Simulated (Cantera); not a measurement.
Input: 1 mol SiO2, 0.032 mol Si, a varied amount of N2, equilibrated at 1.40 mbar.

Cantera equilibrium calculation (NASA polynomials, part measured and part estimated; ideal gas, pure solids and liquids). Candidate condensed phases: Si, SiO2, Si2N2O, Si3N4; 16 gas species. Mutual solubility and eutectic melting of coexisting phases are not modelled. The tables hold silica as quartz up to 1696 K and as liquid above; real silica turns to tridymite and cristobalite and melts near 1996 K. Kinetics and transport are ignored.

Stable condensed phases, one row left out:

```
T in K \ n(N2) in mol
         0.072 0.099  0.14  0.19  0.27  0.37  0.51  0.71  0.98   1.4   1.9
   2600      A     A     A     A     A     A     A     A     A     A     A
   2525      A     A     A     A     A     A     A     A     A     A     A
   2450      A     A     A     A     A     A     A     A     A     A     A
   2375      A     A     A     A     A     A     A     A     A     A     A
   2225      B     B     B     B     B     B     B     B     B     B     B
   2150      B     B     B     B     B     B     B     B     B     B     B
   2075      B     B     B     B     B     B     B     B     B     B     B
   2000      B     B     B     B     B     B     B     B     B     B     B
   1925      B     B     B     B     B     B     B     B     B     B     B
   1850      B     B     B     B     B     B     B     B     B     B     B
   1775      B     B     B     B     B     B     B     B     B     B     B
   1700      B     B     B     B     B     B     B     B     B     B     B
   1625      C     C     B     B     B     B     B     B     B     B     B
```

A: gas only; B: SiO2; C: SiO2 + Si2N2O.

**Question.** Give the row for 2300 K.

**Answer.** 0.072: SiO2; 0.099: SiO2; 0.14: SiO2; 0.19: SiO2; 0.27: SiO2; 0.37: SiO2; 0.51: SiO2; 0.71: SiO2; 0.98: gas only; 1.4: gas only; 1.9: gas only.
